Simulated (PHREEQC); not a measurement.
Part of a PHREEQC output (ion-association model, phreeqc.dat) (species under 1e-09 mol/kgw left out):

```
Initial solution 1.

-----------------------------Solution composition------------------------------

	Elements           Molality       Moles

	Cl                8.800e-02   8.800e-02
	K                 9.580e-02   9.580e-02
	Na                3.800e-02   3.800e-02
	P                 4.190e-02   4.190e-02

----------------------------Description of solution----------------------------

                                       pH  =   5.828      Charge balance
                                       pe  =   4.000
    Specific Conductance (µS/cm,  25°C)  = 13963
                        Density (g/cm³)  =   1.00501
                               Volume (L)  =   1.00675
                        Activity of water  =   0.996
                 Ionic strength (mol/kgw)  =   1.371e-01
                       Mass of water (kg)  =   1.000e+00
                 Total alkalinity (eq/kg)  =   3.900e-03
                       Temperature (°C)  =  25.00
                  Electrical balance (eq)  =   5.757e-15
 Percent error, 100*(Cat-|An|)/(Cat+|An|)  =   0.00
                               Iterations  =  11
                                  Total H  = 1.110923e+02
                                  Total O  = 5.567382e+01

----------------------------Distribution of species----------------------------

                                               Log       Log       Log    mole V
   Species          Molality    Activity  Molality  Activity     Gamma  cm³/mol

   H+              1.829e-06   1.487e-06    -5.738    -5.828    -0.090      0.00
   OH-             9.196e-09   6.778e-09    -8.036    -8.169    -0.132     -3.64
   H2O             5.551e+01   9.955e-01     1.744    -0.002     0.000     18.07
Cl            8.800e-02
   Cl-             8.800e-02   6.544e-02    -1.056    -1.184    -0.129     18.39
K             9.580e-02
   K+              9.558e-02   7.079e-02    -1.020    -1.150    -0.130      9.28
   KHPO4-          2.190e-04   1.684e-04    -3.660    -3.774    -0.114     38.59
Na            3.800e-02
   Na+             3.791e-02   2.909e-02    -1.421    -1.536    -0.115     -1.03
   NaHPO4-         9.000e-05   6.922e-05    -4.046    -4.160    -0.114     43.36
P             4.190e-02
   H2PO4-          3.799e-02   2.922e-02    -1.420    -1.534    -0.114     33.68
   HPO4-2          3.599e-03   1.220e-03    -2.444    -2.914    -0.470      7.99
   KHPO4-          2.190e-04   1.684e-04    -3.660    -3.774    -0.114     38.59
   NaHPO4-         9.000e-05   6.922e-05    -4.046    -4.160    -0.114     43.36
   H3PO4           6.196e-06   6.395e-06    -5.208    -5.194     0.014     47.41
   PO4-3           5.148e-09   3.701e-10    -8.288    -9.432    -1.143    -20.50

------------------------------Saturation indices-------------------------------

  Phase               SI** log IAP   log K(298 K,   1 atm)

  H2(g)           -19.70    -22.81   -3.10  H2
  H2O(g)           -1.50     -0.00    1.50  H2O
  Halite           -4.29     -2.72    1.57  NaCl
  O2(g)           -43.88    -46.77   -2.89  O2
  Sylvite          -3.23     -2.33    0.90  KCl

**For a gas, SI = log10(fugacity). Fugacity = pressure * phi / 1 atm.
  For ideal gases, phi = 1.
```

What share of the P does its main species hold, and what mean charge does dissolved P carry?

H2PO4- holds 91 % of the P; over all its species the charge per P is -1.09.

Precipitation was switched off in this run. Rows of some solids may be left out of the saturation table. The pe isn't typed and stays at its default of 4, so the indices of metals, sulfur and redox gases mean little.
